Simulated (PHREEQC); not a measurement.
PHREEQC input (ion-association model, phreeqc.dat):

```
SOLUTION 1
  temp 70
  pressure 500
  units mol/kgw
  pH 7 charge
  S(6) 0.39
  Na 0.78
  Cl 0.039
  Li 0.039
END
```

Output (species under 1e-08 mol/kgw left out):

```
Initial solution 1.

-----------------------------Solution composition------------------------------

	Elements           Molality       Moles

	Cl                3.900e-02   3.900e-02
	Li                3.900e-02   3.900e-02
	Na                7.800e-01   7.800e-01
	S(6)              3.900e-01   3.900e-01

----------------------------Description of solution----------------------------

                                       pH  =   6.707      Charge balance
                                       pe  =   4.000
    Specific Conductance (µS/cm,  70°C)  = 83698
                        Density (g/cm³)  =   1.04593
                               Volume (L)  =   1.01063
                        Activity of water  =   0.982
                 Ionic strength (mol/kgw)  =   8.803e-01
                       Mass of water (kg)  =   1.000e+00
                 Total alkalinity (eq/kg)  =  -5.833e-14
                       Temperature (°C)  =  70.00
                           Pressure (atm)  = 500.00
                  Electrical balance (eq)  =   4.688e-10
 Percent error, 100*(Cat-|An|)/(Cat+|An|)  =   0.00
                               Iterations  =   6
                                  Total H  = 1.110124e+02
                                  Total O  = 5.706622e+01

----------------------------Distribution of species----------------------------

                                               Log       Log       Log    mole V
   Species          Molality    Activity  Molality  Activity     Gamma  cm³/mol

   OH-             2.064e-06   1.182e-06    -5.685    -5.927    -0.242     -3.47
   H+              2.667e-07   1.964e-07    -6.574    -6.707    -0.133      0.00
   H2O             5.551e+01   9.816e-01     1.744    -0.008     0.000     18.04
Cl            3.900e-02
   Cl-             3.900e-02   2.336e-02    -1.409    -1.632    -0.223     19.02
Li            3.900e-02
   Li+             3.201e-02   2.134e-02    -1.495    -1.671    -0.176     -0.53
   LiSO4-          6.986e-03   4.431e-03    -2.156    -2.354    -0.198     (0)
Na            7.800e-01
   Na+             6.226e-01   4.402e-01    -0.206    -0.356    -0.151      2.05
   NaSO4-          1.574e-01   1.020e-01    -0.803    -0.992    -0.189     18.20
S(6)          3.900e-01
   SO4-2           2.256e-01   3.367e-02    -0.647    -1.473    -0.826     20.03
   NaSO4-          1.574e-01   1.020e-01    -0.803    -0.992    -0.189     18.20
   LiSO4-          6.986e-03   4.431e-03    -2.156    -2.354    -0.198     (0)
   HSO4-           1.797e-06   1.365e-06    -5.745    -5.865    -0.119     41.24

------------------------------Saturation indices-------------------------------

  Phase               SI** log IAP   log K(343 K, 500 atm)

  H2(g)           -21.60    -24.95   -3.35  H2
  H2O(g)           -0.38     -0.01    0.38  H2O
  Halite           -3.64     -1.99    1.65  NaCl
  O2(g)           -26.95    -30.28   -3.33  O2

**For a gas, SI = log10(fugacity). Fugacity = pressure * phi / 1 atm.
  For ideal gases, phi = 1.
```

Precipitation was switched off in this run. The ionic strength is past about 0.7 mol/kgw, beyond the range of this activity model, so the values are rough. Complexes and solids missing from the database can't appear. Under pressure, the constants of complexes without a molar volume in the database are unreliable. At this temperature some constants are extrapolated from 25 °C, and those without enthalpy data are left unchanged. Rows of some solids may be left out of the saturation table. The pe isn't typed and stays at its default of 4, so the indices of metals, sulfur and redox gases mean little. Solids whose constants lack an enthalpy keep their 25 °C log K in the table. Solids without a molar volume get a wrong pressure term in the table.
